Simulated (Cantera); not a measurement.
An isothermal, constant-pressure homogeneous reactor starts with C2H6 : O2 : N2 = 0.0024 : 0.0021 : 1 (molar parts), equivalence ratio 4.0, at 1500 K and 383 Torr. Integrator tolerance rtol = 1e-08.

Model: GRI-Mech 3.0 (53 species, 325 reactions), integrated in Cantera.

**Question.** What does this change do: C2H6 0.0024 to 0.011 parts?

**Answer.** 
```csv
quantity,before,after
x(C2H6) at 4.00 s,1.74e-8 (gas-phase equilibrium <1e-12),2.13e-7 (gas-phase equilibrium 3.33e-10)
x(O2) at 4.00 s,<1e-12 (gas-phase equilibrium <1e-12),<1e-12 (gas-phase equilibrium <1e-12)
x(C2H2) at 4.00 s,0.00115 (gas-phase equilibrium 1.44e-6),0.00878 (gas-phase equilibrium 0.000981)
x(CO2) at 4.00 s,0.000256 (gas-phase equilibrium 1.19e-9),7.79e-5 (gas-phase equilibrium 8.00e-11)
x(CH2O) at 4.00 s,3.43e-9 (gas-phase equilibrium 6.35e-12),1.89e-9 (gas-phase equilibrium 2.10e-11)
x(CH2) at 4.00 s,5.78e-10 (gas-phase equilibrium <1e-12),7.55e-10 (gas-phase equilibrium 2.12e-11)
x(H2O2) at 4.00 s,<1e-12 (gas-phase equilibrium <1e-12),<1e-12 (gas-phase equilibrium <1e-12)
```
GRI-Mech 3.0 stops at C3 and has no aromatics, soot or wall deposition, so with more carbon than oxygen in the feed, carbon stays in small species such as C2H2 where larger ones or solid carbon would form.

**Question.** What does this change do: 0.016 parts H2O added?

**Answer.** 
```
quantity                                             before                                      after
-----------------  ----------------------------------------  -----------------------------------------
x(C2H6) at 4.00 s    1.74e-8 (gas-phase equilibrium <1e-12)     6.37e-8 (gas-phase equilibrium <1e-12)
x(O2) at 4.00 s       <1e-12 (gas-phase equilibrium <1e-12)  3.07e-11 (gas-phase equilibrium 1.47e-11)
x(C2H2) at 4.00 s   0.00115 (gas-phase equilibrium 1.44e-6)    0.000806 (gas-phase equilibrium <1e-12)
x(CO2) at 4.00 s   0.000256 (gas-phase equilibrium 1.19e-9)    0.00132 (gas-phase equilibrium 0.00167)
x(CH2O) at 4.00 s  3.43e-9 (gas-phase equilibrium 6.35e-12)   3.89e-8 (gas-phase equilibrium 6.23e-12)
x(CH2) at 4.00 s    5.78e-10 (gas-phase equilibrium <1e-12)     1.14e-9 (gas-phase equilibrium <1e-12)
x(H2O2) at 4.00 s     <1e-12 (gas-phase equilibrium <1e-12)      <1e-12 (gas-phase equilibrium <1e-12)
```
